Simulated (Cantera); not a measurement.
# Adiabatic ignition

An adiabatic, constant-volume homogeneous reactor starts with C2H4 : O2 : N2 = 1 : 1.3 : 4.9 (molar parts), equivalence ratio 2.3, at 1800 K and 1000000 Pa.

Cantera simulation using GRI-Mech 3.0 (53 species, 325 reactions); the numbers are that mechanism's predictions, not measurements. GRI-Mech 3.0 was tuned for natural gas; its chemistry of ethylene as a main component is partial and can be far from experiment. Above 3000 K some thermodynamic fits are extrapolated.

```csv
t (s),T (K),P (bar),x C2H4,x O2,x NO,x NO2,x CH2CO,x CH2O,x N2O
4.00e-6,3267,22.8,3.42e-10,4.22e-5,0.00150,5.16e-8,1.11e-8,3.37e-7,5.04e-7
1.10e-5,3254,22.7,<1e-12,4.95e-5,0.00120,4.29e-8,4.31e-11,3.03e-7,2.38e-7
3.01e-5,3256,22.7,<1e-12,5.07e-5,0.000864,3.13e-8,4.03e-11,3.03e-7,1.92e-7
8.26e-5,3256,22.7,<1e-12,5.08e-5,0.000823,2.99e-8,4.01e-11,3.03e-7,1.87e-7
0.000227,3256,22.7,<1e-12,5.08e-5,0.000823,2.99e-8,4.01e-11,3.03e-7,1.87e-7
0.000622,3256,22.7,<1e-12,5.08e-5,0.000823,2.99e-8,4.01e-11,3.03e-7,1.87e-7
0.00171,3256,22.7,<1e-12,5.08e-5,0.000823,2.99e-8,4.01e-11,3.03e-7,1.87e-7
0.00469,3256,22.7,<1e-12,5.08e-5,0.000823,2.99e-8,4.01e-11,3.03e-7,1.87e-7
0.0129,3256,22.7,<1e-12,5.08e-5,0.000823,2.99e-8,4.01e-11,3.03e-7,1.87e-7
0.0353,3256,22.7,<1e-12,5.08e-5,0.000823,2.99e-8,4.01e-11,3.03e-7,1.87e-7
0.0968,3256,22.7,<1e-12,5.08e-5,0.000823,2.99e-8,4.01e-11,3.03e-7,1.87e-7
0.266,3256,22.7,<1e-12,5.08e-5,0.000823,2.99e-8,4.01e-11,3.03e-7,1.87e-7
0.729,3256,22.7,<1e-12,5.08e-5,0.000823,2.99e-8,4.01e-11,3.03e-7,1.87e-7
2.00,3256,22.7,<1e-12,5.08e-5,0.000823,2.99e-8,4.01e-11,3.03e-7,1.87e-7
```
x: mole fraction; the columns are a selection and need not sum to one.

```
Quantity                                                               Value
---------------------------------  -----------------------------------------
time of steepest temperature rise                                    1.25 µs
temperature at 2.00 s                                                 3256 K
equilibrium temperature                                               3256 K
x(C2H4) at 2.00 s                      <1e-12 (gas-phase equilibrium <1e-12)
x(O2) at 2.00 s                      5.08e-5 (gas-phase equilibrium 5.08e-5)
x(NO) at 2.00 s                    0.000823 (gas-phase equilibrium 0.000823)
```
